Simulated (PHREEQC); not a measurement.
Synthetic water in mg/kgw, 25 °C, pH 4.15, pe 12.2: Na 3480; K 1380; Ca 934; Mg 468; Cl 2520; S(6) as SO4 9880; Zn 15.7; Ni 14.7; Al 4.32; Li 0.198; Cd 55.2.

Valence states are taken as typed.

Computed with PHREEQC (ion-association model, wateq4f.dat).

Give the saturation index SI = log(IAP/K) of Al(OH)3(a) (Al(OH)3), Epsomite (MgSO4:7H2O), CdOHCl (CdOHCl), Mirabilite (Na2SO4:10H2O), Gypsum (CaSO4:2H2O), Boehmite (AlOOH), before anything precipitates. Which could form?

Al(OH)3(a) -4.24; Epsomite -2.21; CdOHCl -5.25; Mirabilite -2.69; Gypsum +0.34; Boehmite -2.02. Supersaturated: Gypsum. (pH 4.15.)
